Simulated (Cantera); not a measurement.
An adiabatic, constant-pressure homogeneous reactor starts with C2H4 : O2 : N2 = 1 : 6.82 : 25.6 (molar parts), equivalence ratio 0.44, at 1375 K and 1.00 bar.

Cantera simulation using GRI-Mech 3.0 (53 species, 325 reactions); the numbers are that mechanism's predictions, not measurements. GRI-Mech 3.0 was tuned for natural gas; its chemistry of ethylene as a main component is partial and can be far from experiment.

Q: Predict: time of steepest temperature rise; temperature at 0.300 s; equilibrium temperature; x(O2) at 0.300 s; x(NO) at 0.300 s; x(CO2) at 0.300 s.

A: time of steepest temperature rise: 81.0 µs
temperature at 0.300 s: 2329 K
equilibrium temperature: 2329 K
x(O2) at 0.300 s: 0.107 (gas-phase equilibrium 0.107)
x(NO) at 0.300 s: 0.0117 (gas-phase equilibrium 0.0117)
x(CO2) at 0.300 s: 0.0572 (gas-phase equilibrium 0.0572)
